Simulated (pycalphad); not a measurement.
Phase fractions of Al-9.16Si-1.27C (at.%)

Computed with pycalphad from the COST 507 light-alloy database (1999), at 1 atm. The data set is of 1999 and partly superseded. Phase fractions are per mole of atoms.

```
T (°C)  liquid  AL4C3  AL8SIC7  AL4SIC4    fcc  diamond (Si)
------  ------  -----  -------  -------  -----  ------------
1577     0.981  0.019        -        -      -             -
1497     0.976  0.024        -        -      -             -
1417     0.973  0.027        -        -      -             -
1337     0.971  0.029        -        -      -             -
1257     0.971      …        …        -      -             -
1177     0.971      -    0.029        -      -             -
1097     0.971      -    0.029        -      -             -
1017     0.971      -    0.029        -      -             -
937      0.971      -    0.029        -      -             -
857      0.971      -    0.029        -      -             -
777      0.971      -    0.029        -      -             -
697      0.971      -    0.029        -      -             -
617      0.971      -        -    0.029      -             -
537          -      -        -    0.029  0.893         0.079
457          -      -        -    0.029  0.887         0.084
377          -      -    0.029        -  0.883         0.088
297          -      -    0.029        -  0.882         0.089
```

Task: Some entries are withheld; supply them.

Result: 
- 1257, AL4C3: 0.002
- 1257, AL8SIC7: 0.026

Database names, with the compositions (at.%) that they take in these runs: AL4C3: Al 57 C 43 Si 0; AL8SIC7: Al 50 C 44 Si 6; AL4SIC4: Al 44 C 44 Si 11.
